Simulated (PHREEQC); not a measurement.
Part of a PHREEQC output (ion-association model, phreeqc.dat) (species under 1e-09 mol/kgw left out):

```
Initial solution 1.

-----------------------------Solution composition------------------------------

	Elements           Molality       Moles

	F                 1.434e-01   1.434e-01
	Si                7.200e-05   7.200e-05
	Tma               1.300e-02   1.300e-02

----------------------------Description of solution----------------------------

                                       pH  =   2.188      Charge balance
                                       pe  =   4.000
    Specific Conductance (µS/cm,  25°C)  = 3009
                        Density (g/cm³)  =   0.99928
                               Volume (L)  =   1.00455
                        Activity of water  =   0.997
                 Ionic strength (mol/kgw)  =   2.036e-02
                       Mass of water (kg)  =   1.000e+00
                 Total alkalinity (eq/kg)  =  -1.304e-01
                       Temperature (°C)  =  25.00
                  Electrical balance (eq)  =  -1.838e-13
 Percent error, 100*(Cat-|An|)/(Cat+|An|)  =  -0.00
                               Iterations  =  19
                                  Total H  = 1.111426e+02
                                  Total O  = 5.550622e+01

----------------------------Distribution of species----------------------------

                                               Log       Log       Log    mole V
   Species          Molality    Activity  Molality  Activity     Gamma  cm³/mol

   H+              7.293e-03   6.482e-03    -2.137    -2.188    -0.051      0.00
   H2O             5.551e+01   9.973e-01     1.744    -0.001     0.000     18.07
F             1.434e-01
   HF              1.166e-01   1.172e-01    -0.933    -0.931     0.002     12.50
   F-              1.392e-02   1.205e-02    -1.856    -1.919    -0.063     -1.21
   HF2-            6.230e-03   5.419e-03    -2.206    -2.266    -0.061     22.17
   SiF6-2          7.200e-05   4.183e-05    -4.143    -4.379    -0.236     42.99
Si            7.200e-05
   SiF6-2          7.200e-05   4.183e-05    -4.143    -4.379    -0.236     42.99
Tma           1.300e-02
   Tma+            1.300e-02   1.129e-02    -1.886    -1.947    -0.061     (0)

------------------------------Saturation indices-------------------------------

  Phase               SI** log IAP   log K(298 K,   1 atm)

  Chalcedony      -10.74    -14.29   -3.55  SiO2
  H2(g)           -12.43    -15.53   -3.10  H2
  H2O(g)           -1.50     -0.00    1.50  H2O
  O2(g)           -58.44    -61.33   -2.89  O2
  Quartz          -10.31    -14.29   -3.98  SiO2
  SiO2(a)         -11.58    -14.29   -2.71  SiO2

**For a gas, SI = log10(fugacity). Fugacity = pressure * phi / 1 atm.
  For ideal gases, phi = 1.
```

What share of the F does its main species hold, and what mean charge does dissolved F carry?

HF holds 81 % of the F; over all its species the charge per F is -0.14.

This is a speciation only: nothing precipitates in the calculation. Species that the database lacks are ignored. (CH3)4N+ isn't in the database: it is added as a free cation with an ion size of 4 Å. SiF6-2 is the database's only silicon fluoride. Rows of some solids may be left out of the saturation table. The pe isn't typed and stays at its default of 4, so the indices of metals, sulfur and redox gases mean little. The printed conductance leaves out ions that have no diffusion coefficient in the database.
